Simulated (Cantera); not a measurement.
Standard-state values (1 bar) from the NASA 1993 polynomials, evaluated with Cantera. Values are per mole of reaction as written; species without (g) are pure solids or liquids, kept so even where they would boil at 1 bar.

2 O₃(g) + 3 Zr → 3 ZrO₂, with ΔH° = -3576.0 kJ and ΔS° = -443.4 J/K at 300 K.

Task: How far is the shortcut ΔG° ≈ ΔH°(300 K) − T·ΔS°(300 K) from the full temperature-dependent value at 773, 823, 873, 923, 973 K?

Result: 
| T (K) | shortcut (kJ) | full (kJ) | difference (kJ) | difference in log10 K |
|---|---|---|---|---|
| 773 | -3233.2 | -3239.5 | 6.3 | -0.43 |
| 823 | -3211.1 | -3218.6 | 7.5 | -0.48 |
| 873 | -3188.9 | -3197.8 | 8.9 | -0.53 |
| 923 | -3166.7 | -3177.0 | 10.3 | -0.58 |
| 973 | -3144.6 | -3156.3 | 11.7 | -0.63 |
The shortcut ignores the heat-capacity change of the reaction.
